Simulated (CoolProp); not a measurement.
A single-stage vapour-compression cycle with the fluid: evaporating at 274.15 K (dew point), condensing at 330.15 K (bubble point), superheat 2 K, subcooling 5 K, compressor efficiency 0.7, no pressure losses. The same conditions are run with several fluids, on thermodynamics alone (safety and materials aside).

Values from CoolProp's reference Helmholtz-energy equation of state of each fluid (R1234ze(E): Thol 2016; R1336mzz(E): Akasaka 2023; CH2F2 (R32): Tillner-Roth 1997; R245fa: Akasaka 2015; dimethyl ether: Wu 2011; isobutene: Lemmon 2005).

```csv
fluid,cooling COP,pressure ratio,discharge temperature (K),refrigerating effect (kJ/kg),volumetric capacity (kJ/m³)
R1234ze(E),2.54,5.29,341.1,114,___
R1336mzz(E),2.54,6.91,330.8,94.8,___
CH2F2 (R32),2.44,___,393.7,217,___
R245fa,2.74,7.61,340.6,138,___
dimethyl ether,2.77,4.89,363.1,___,1850
isobutene,2.75,5.30,344.7,___,___
```

**Question.** Complete the blanks.

**Answer.** 
- R1234ze(E), volumetric capacity (kJ/m³): 1370
- R1336mzz(E), volumetric capacity (kJ/m³): 536
- CH2F2 (R32), pressure ratio: 4.38
- CH2F2 (R32), volumetric capacity (kJ/m³): 4880
- R245fa, volumetric capacity (kJ/m³): 463
- dimethyl ether, refrigerating effect (kJ/kg): 311
- isobutene, refrigerating effect (kJ/kg): 265
- isobutene, volumetric capacity (kJ/m³): 935
